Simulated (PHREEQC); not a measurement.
# Alkaline etch or developer (model solution)

Dissolve 2.7 mmol/kgw LiOH, 0.0026 mmol/kgw H4SiO4 and 1.8 mmol/kgw (CH3)4NCl at 85 °C. Closed to the air; pH follows from the charge balance.

The numbers come from PHREEQC with the ion-association model, phreeqc.dat.

Give the saturation index SI = log(IAP/K) of Quartz (SiO2), Chalcedony (SiO2), SiO2(a) (SiO2), before anything precipitates. Which could form?

Quartz -3.15; Chalcedony -3.42; SiO2(a) -4.09. All of them are undersaturated. (pH 9.89.)

(CH3)4N+ isn't in the database: it is added as a free cation with an ion size of 4 Å. Away from 25 °C the constants follow the database's enthalpies or fits; those with neither stay at their 25 °C values.
